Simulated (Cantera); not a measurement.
FeS + SO2 + CO2 (roasting and sulfation)

Feed: 1 mol FeS, a varied amount of SO2, 1.1 mol CO2, held at 10.0 Torr.

Equilibrium computed with Cantera from the NASA thermochemical tables; the gas is ideal and each condensed phase is pure. Candidate condensed phases: C, Fe, Fe(CO)5, FeO, FeS, FeSO4, FeS2, Fe2O3, Fe2(SO4)3, Fe3O4, S; 25 gas species. Metal and sulfide melt together well below either melting point, which pure phases cannot show. Mutual solubility and eutectic melting of coexisting phases are not modelled. The tables' stoichiometric FeO is somewhat more stable than real wüstite, so its field is too wide. FeO, FeS: taken at fixed stoichiometry. The numbers say what is thermodynamically allowed, not how fast it happens.

Stable condensed phases:

```
T in °C \ n(SO2) in mol
         0.52 0.62 0.75 0.91  1.1  1.3  1.6  1.9  2.3  2.8
   1225     A    A    A    A    A    B    B    B    B    B
   1200     A    A    A    A    A    A    B    B    B    B
   1175     A    A    A    A    A    A    B    B    B    B
   1150     A    A    A    A    A    A    A    B    B    B
   1125     A    A    A    A    A    A    A    A    B    B
   1100     A    A    A    A    A    A    A    A    B    B
   1075     A    A    A    A    A    A    A    A    A    B
   1050     A    A    A    A    A    A    A    A    A    A
   1025     A    A    A    A    A    A    A    A    A    A
   1000     A    A    A    A    A    A    A    A    A    A
    975     A    A    A    A    A    A    C    C    C    C
```

A: FeO + FeS; B: FeO; C: FeS + Fe3O4.
